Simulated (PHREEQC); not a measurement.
Part of a PHREEQC output (ion-association model, wateq4f.dat) (species under 1e-09 mol/kgw left out):

```
Initial solution 1.

-----------------------------Solution composition------------------------------

	Elements           Molality       Moles

	Mn(2)             2.000e-02   2.000e-02
	N(5)              8.400e-02   8.400e-02
	Ni                4.200e-02   4.200e-02
	S(6)              2.000e-02   2.000e-02

----------------------------Description of solution----------------------------

                                       pH  =   5.929      Charge balance
                                       pe  =   4.000
                        Activity of water  =   0.997
                 Ionic strength (mol/kgw)  =   1.661e-01
                       Mass of water (kg)  =   1.000e+00
                 Total alkalinity (eq/kg)  =  -2.482e-17
                       Temperature (°C)  =  25.00
                  Electrical balance (eq)  =   3.520e-14
 Percent error, 100*(Cat-|An|)/(Cat+|An|)  =   0.00
                               Iterations  =   6
                                  Total H  = 1.110124e+02
                                  Total O  = 5.583822e+01

----------------------------Distribution of species----------------------------

                                               Log       Log       Log    mole V
   Species          Molality    Activity  Molality  Activity     Gamma  cm³/mol

   H+              1.464e-06   1.178e-06    -5.835    -5.929    -0.094      0.00
   OH-             1.174e-08   8.476e-09    -7.930    -8.072    -0.142     (0)
   H2O             5.551e+01   9.973e-01     1.744    -0.001     0.000     18.07
Mn(2)         2.000e-02
   Mn+2            1.679e-02   5.805e-03    -1.775    -2.236    -0.461     (0)
   MnSO4           3.136e-03   3.258e-03    -2.504    -2.487     0.017     (0)
   Mn(NO3)2        7.898e-05   8.206e-05    -4.103    -4.086     0.017     (0)
   MnOH+           1.683e-07   1.263e-07    -6.774    -6.898    -0.125     (0)
N(5)          8.400e-02
   NO3-            8.384e-02   5.959e-02    -1.077    -1.225    -0.148     (0)
   Mn(NO3)2        7.898e-05   8.206e-05    -4.103    -4.086     0.017     (0)
Ni            4.200e-02
   Ni+2            3.523e-02   1.142e-02    -1.453    -1.942    -0.489     (0)
   NiSO4           6.766e-03   7.030e-03    -2.170    -2.153     0.017     (0)
   Ni(SO4)2-2      3.674e-06   1.192e-06    -5.435    -5.924    -0.489     (0)
   NiOH+           1.769e-06   1.335e-06    -5.752    -5.874    -0.122     (0)
S(6)          2.000e-02
   SO4-2           1.009e-02   3.156e-03    -1.996    -2.501    -0.505     (0)
   NiSO4           6.766e-03   7.030e-03    -2.170    -2.153     0.017     (0)
   MnSO4           3.136e-03   3.258e-03    -2.504    -2.487     0.017     (0)
   Ni(SO4)2-2      3.674e-06   1.192e-06    -5.435    -5.924    -0.489     (0)
   HSO4-           4.873e-07   3.615e-07    -6.312    -6.442    -0.130     (0)

------------------------------Saturation indices-------------------------------

  Phase               SI** log IAP   log K(298 K,   1 atm)

  Birnessite      -14.12     29.48   43.60  MnO2
  Bunsenite        -2.54      9.91   12.45  NiO
  H2(g)           -19.86    -23.01   -3.15  H2
  H2O(g)           -1.51     -0.00    1.51  H2O
  Hausmannite     -12.31     48.72   61.03  Mn3O4
  Manganite        -5.79     19.55   25.34  MnOOH
  MnSO4            -7.41     -4.74    2.67  MnSO4
  Morenosite       -2.09     -4.45   -2.36  NiSO4:7H2O
  Ni(OH)2          -0.89      9.91   10.80  Ni(OH)2
  Ni4(OH)6SO4      -6.70     25.30   32.00  Ni4(OH)6SO4
  Nsutite         -13.09     29.48   42.56  MnO2
  O2(g)           -43.47    -46.37   -2.89  O2
  Pyrochroite      -5.58      9.62   15.20  Mn(OH)2
  Pyrolusite      -11.90     29.48   41.38  MnO2
  Retgersite       -2.41     -4.45   -2.04  NiSO4:6H2O

**For a gas, SI = log10(fugacity). Fugacity = pressure * phi / 1 atm.
  For ideal gases, phi = 1.
```

### Question
What share of the Mn does its main species hold, and what mean charge does dissolved Mn carry?

### Answer
Mn+2 holds 84 % of the Mn; over all its species the charge per Mn is 1.68.

No solid was allowed to form. Rows of some solids may be left out of the saturation table. The pe isn't typed and stays at its default of 4, so the indices of metals, sulfur and redox gases mean little.
